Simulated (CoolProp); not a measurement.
A simple Rankine cycle with isopentane: condensing at 288.15 K, boiler at 1.65 MPa, turbine inlet 420.9 K, turbine efficiency 0.65, pump efficiency 0.7, no recuperator. Each further row changes one setting.

Model: reference Helmholtz-energy equation of state, Lemmon 2006, in CoolProp. It is a short technical equation, of lower accuracy than the large ones.

```csv
case,thermal efficiency (%),net work (kJ/kg),heat in (kJ/kg),turbine exit temperature (K),volume ratio over the turbine
as stated,14.1,___,557,358.4,30.9
turbine inlet 440.9 K,___,85.2,611,381.9,___
condensing temperature 280.15 K,15.0,86.1,575,354.1,42.1
boiler pressure 1.15 MPa,12.9,___,578,370.7,___
turbine efficiency 0.55,___,65.8,557,364.8,___
```

Problem. Fill in the missing entries.

Solution. 
- as stated, net work (kJ/kg): 78.4
- turbine inlet 440.9 K, thermal efficiency (%): 14.0
- turbine inlet 440.9 K, volume ratio over the turbine: 29.0
- boiler pressure 1.15 MPa, net work (kJ/kg): 74.8
- boiler pressure 1.15 MPa, volume ratio over the turbine: 19.3
- turbine efficiency 0.55, thermal efficiency (%): 11.8
- turbine efficiency 0.55, volume ratio over the turbine: 31.5
